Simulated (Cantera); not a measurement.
Input (Python, Cantera) and output of one run.

```python
import numpy as np
import cantera as ct

gas_names = """
    O2 H2O
""".split()
cond_names = """
    Fe(c) FeO(s) Fe(OH)2(s) Fe(OH)3(s) Fe2O3(s) Fe3O4(s)
""".split()


def load(file, names, dense=False):
    # The tables refer to 1 bar. Condensed volumes are neglected.
    table = {s.name: s for s in ct.Species.list_from_file(file)}
    out = []
    for n in names:
        d = dict(table[n].input_data)
        d["thermo"] = dict(d["thermo"], **{"reference-pressure": 1e5})
        if dense:
            d["equation-of-state"] = {"model": "constant-volume", "density": "1e6 g/cm^3"}
        out.append(ct.Species.from_dict(d))
    return out


species = {s.name: s for s in load("nasa_gas.yaml", gas_names) + load("nasa_condensed.yaml", cond_names)}
T = 1275
g = {n: (s.thermo.h(T) - T * s.thermo.s(T)) / (ct.gas_constant * T * np.log(10)) for n, s in species.items()}
valid = cond_names  # the entries whose range holds T


def stable(la, lb):
    # potentials (over RT ln 10) of the two non-metals from log10 p(O2) and log10 p(H2O) in bar
    mu = {}
    mu["O"] = (g["O2"] + la) / 2
    mu["H"] = (g["H2O"] + lb - 1 * mu["O"]) / 2
    cost = {}
    for n in valid:
        c = species[n].composition
        cost[n] = (g[n] - sum(c.get(e, 0) * m for e, m in mu.items())) / c["Fe"]
    return min(cost, key=cost.get)


results = []
for lb in [1, -0.4, -1.9, -3.3, -4.7, -6.1, -7.6, -9, -10.4, -11.9, -13.3, -14.7, -16.1, -17.6, -19]:
    row = [stable(la, lb) for la in [-26, -24.7, -23.4, -22.1, -20.9, -19.6, -18.3, -17, -15.7, -14.4, -13.1, -11.9, -10.6, -9.3, -8, -6.7, -5.4, -4.1, -2.9, -1.6, -0.3, 1]]
    results.append(row)
    print(f"{lb:6.1f}  " + " ".join(f"{valid.index(n):x}" for n in row))
print("key: " + ", ".join(f"{i:x} {n}" for i, n in enumerate(valid)))
```

Output:

```
   1.0  0 0 0 0 0 0 0 0 0 1 1 1 5 5 5 5 5 4 4 4 4 4
  -0.4  0 0 0 0 0 0 0 0 0 1 1 1 5 5 5 5 5 4 4 4 4 4
  -1.9  0 0 0 0 0 0 0 0 0 1 1 1 5 5 5 5 5 4 4 4 4 4
  -3.3  0 0 0 0 0 0 0 0 0 1 1 1 5 5 5 5 5 4 4 4 4 4
  -4.7  0 0 0 0 0 0 0 0 0 1 1 1 5 5 5 5 5 4 4 4 4 4
  -6.1  0 0 0 0 0 0 0 0 0 1 1 1 5 5 5 5 5 4 4 4 4 4
  -7.6  0 0 0 0 0 0 0 0 0 1 1 1 5 5 5 5 5 4 4 4 4 4
  -9.0  0 0 0 0 0 0 0 0 0 1 1 1 5 5 5 5 5 4 4 4 4 4
 -10.4  0 0 0 0 0 0 0 0 0 1 1 1 5 5 5 5 5 4 4 4 4 4
 -11.9  0 0 0 0 0 0 0 0 0 1 1 1 5 5 5 5 5 4 4 4 4 4
 -13.3  0 0 0 0 0 0 0 0 0 1 1 1 5 5 5 5 5 4 4 4 4 4
 -14.7  0 0 0 0 0 0 0 0 0 1 1 1 5 5 5 5 5 4 4 4 4 4
 -16.1  0 0 0 0 0 0 0 0 0 1 1 1 5 5 5 5 5 4 4 4 4 4
 -17.6  0 0 0 0 0 0 0 0 0 1 1 1 5 5 5 5 5 4 4 4 4 4
 -19.0  0 0 0 0 0 0 0 0 0 1 1 1 5 5 5 5 5 4 4 4 4 4
key: 0 Fe(c), 1 FeO(s), 2 Fe(OH)2(s), 3 Fe(OH)3(s), 4 Fe2O3(s), 5 Fe3O4(s)
```

Source: NASA polynomial tables (part measured, part estimated), evaluated in Cantera. FeO: taken at fixed stoichiometry. Part of the grid cannot be reached: there another gas would pass 10 bar, or a non-metal would condense.
